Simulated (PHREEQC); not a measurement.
Part of a PHREEQC output (ion-association model, wateq4f.dat) (species under 1e-09 mol/kgw left out):

```
Initial solution 1.

-----------------------------Solution composition------------------------------

	Elements           Molality       Moles

	C(4)              3.000e-02   3.000e-02
	Cl                1.900e-01   1.900e-01
	F                 2.610e-02   2.610e-02
	N(-3)             7.800e-03   7.800e-03
	Na                2.000e-04   2.000e-04
	Si                3.900e-03   3.900e-03

----------------------------Description of solution----------------------------

                                       pH  =   0.823      Charge balance
                                       pe  =   4.000
                        Activity of water  =   0.993
                 Ionic strength (mol/kgw)  =   1.993e-01
                       Mass of water (kg)  =   1.000e+00
                 Total alkalinity (eq/kg)  =  -2.081e-01
                       Total CO2 (mol/kg)  =   3.000e-02
                       Temperature (°C)  =  25.00
                  Electrical balance (eq)  =  -2.629e-13
 Percent error, 100*(Cat-|An|)/(Cat+|An|)  =  -0.00
                               Iterations  =  11
                                  Total H  = 1.112426e+02
                                  Total O  = 5.556943e+01

----------------------------Distribution of species----------------------------

                                               Log       Log       Log    mole V
   Species          Molality    Activity  Molality  Activity     Gamma  cm³/mol

   H+              1.882e-01   1.502e-01    -0.725    -0.823    -0.098      0.00
   H2O             5.551e+01   9.927e-01     1.744    -0.003     0.000     18.07
C(4)          3.000e-02
   CO2             3.000e-02   3.141e-02    -1.523    -1.503     0.020     (0)
   HCO3-           1.237e-07   9.235e-08    -6.907    -7.035    -0.127     (0)
Cl            1.900e-01
   Cl-             1.900e-01   1.353e-01    -0.721    -0.869    -0.147     (0)
F             2.610e-02
   HF              7.184e-03   7.521e-03    -2.144    -2.124     0.020     (0)
   SiF6-2          3.097e-03   9.237e-04    -2.509    -3.034    -0.525     (0)
   H2F2            1.408e-04   1.474e-04    -3.851    -3.831     0.020     (0)
   F-              4.722e-05   3.340e-05    -4.326    -4.476    -0.150     (0)
   HF2-            1.363e-06   9.637e-07    -5.866    -6.016    -0.150     (0)
   NaF             2.730e-09   2.859e-09    -8.564    -8.544     0.020     (0)
N(-3)         7.800e-03
   NH4+            7.800e-03   5.823e-03    -2.108    -2.235    -0.127     (0)
Na            2.000e-04
   Na+             2.000e-04   1.487e-04    -3.699    -3.828    -0.129     (0)
   NaF             2.730e-09   2.859e-09    -8.564    -8.544     0.020     (0)
Si            3.900e-03
   SiF6-2          3.097e-03   9.237e-04    -2.509    -3.034    -0.525     (0)
   H4SiO4          8.025e-04   8.402e-04    -3.096    -3.076     0.020     (0)

------------------------------Saturation indices-------------------------------

  Phase               SI** log IAP   log K(298 K,   1 atm)

  Chalcedony        0.48     -3.07   -3.55  SiO2
  CO2(g)           -0.04     -1.50   -1.47  CO2
  Cristobalite      0.52     -3.07   -3.59  SiO2
  H2(g)            -9.65    -12.80   -3.15  H2
  H2O(g)           -1.51     -0.00    1.51  H2O
  Halite           -6.28     -4.70    1.58  NaCl
  Nahcolite       -10.31    -10.86   -0.55  NaHCO3
  Natron          -22.92    -24.23   -1.31  Na2CO3:10H2O
  NH3(g)          -12.43    -10.66    1.77  NH3
  O2(g)           -63.90    -66.79   -2.89  O2
  Quartz            0.91     -3.07   -3.98  SiO2
  Silicagel        -0.05     -3.07   -3.02  SiO2
  SiO2(a)          -0.36     -3.07   -2.71  SiO2
  Thermonatrite   -24.32    -24.20    0.12  Na2CO3:H2O
  Trona           -34.27    -35.06   -0.80  NaHCO3:Na2CO3:2H2O

**For a gas, SI = log10(fugacity). Fugacity = pressure * phi / 1 atm.
  For ideal gases, phi = 1.
```

### Question
What share of the Si does its main species hold, and what mean charge does dissolved Si carry?

### Answer
SiF6-2 holds 79 % of the Si; over all its species the charge per Si is -1.59.

No solid was allowed to form. Examples of supersaturated solids here: Quartz (slow to form), Chalcedony (slow to form). Others may be too. SiF6-2 is the database's only silicon fluoride. Rows of some solids may be left out of the saturation table. The pe isn't typed and stays at its default of 4, so the indices of metals, sulfur and redox gases mean little.
